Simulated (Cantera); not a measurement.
## Ignition delay

Mixture: 8.34 % C2H4, 19.3 % O2, 72.4 % N2, equivalence ratio 1.3, at 500000 Pa, adiabatic and at constant pressure. Ignition delay is the time to a rise of 400 K.

Detailed kinetics in Cantera: GRI-Mech 3.0 (53 species, 325 reactions). GRI-Mech 3.0 was tuned for natural gas; its chemistry of ethylene as a main component is partial and can be far from experiment. Where the delays flatten at high temperature, the 400 K rule measures the pace of heat release, not the induction time.

| T0 (K) | delay (ms) |
|---|---|
| 1198 | 0.816 |
| 1248 | 0.241 |
| 1298 | 0.0809 |
| 1348 | 0.0329 |
| 1398 | 0.0176 |
| 1448 | 0.0113 |
| 1498 | 0.00808 |
| 1548 | 0.00615 |
| 1598 | 0.00489 |
| 1648 | 0.00400 |

```json
{
  "apparent activation energy between 1548 and 1648 K": "91 kJ/mol"
}
```
